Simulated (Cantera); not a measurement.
A closed system holds: 1 mol Si₃N₄, a varied amount of O₂, 440 mol H₂, equilibrated at 1000 Pa.

Method: chemical equilibrium by Gibbs-energy minimisation in Cantera with the NASA 1993 tables (ideal gas, pure condensed phases). Candidate condensed phases: H₂O, Si, SiO₂, Si₂N₂O, Si₃N₄; 35 gas species. Mutual solubility and eutectic melting of coexisting phases are not modelled. The tables hold silica as quartz up to 1696 K and as liquid above; real silica turns to tridymite and cristobalite and melts near 1996 K. Kinetics and transport are ignored.

Stable condensed phases, one row left out:

```
T in K \ n(O₂) in mol
         0.12 0.18 0.27  0.4  0.6  0.9  1.3    2
   1998     A    A    A    A    B    B    B    B
   1898     A    A    A    A    A    A    B    B
   1848     A    A    A    A    A    A    A    B
   1798     A    A    A    A    A    A    A    B
   1748     A    A    A    A    A    A    A    B
   1698     A    A    A    A    A    A    A    B
   1648     A    A    A    A    A    A    A    C
   1598     A    A    A    A    A    A    D    C
   1548     A    D    D    D    D    D    E    C
   1498     D    D    D    D    D    E    E    C
   1448     F    F    F    F    F    E    G    G
   1398     F    F    F    H    H    G    G    G
   1348     H    H    H    H    H    G    G    G
```

A: Si; B: gas only; C: SiO₂; D: Si + Si₂N₂O; E: Si₂N₂O; F: Si + Si₂N₂O + Si₃N₄; G: SiO₂ + Si₂N₂O; H: Si₂N₂O + Si₃N₄.

Give the row for 1948 K.

0.12: Si; 0.18: Si; 0.27: Si; 0.4: Si; 0.6: Si; 0.9: Si; 1.3: gas only; 2: gas only.
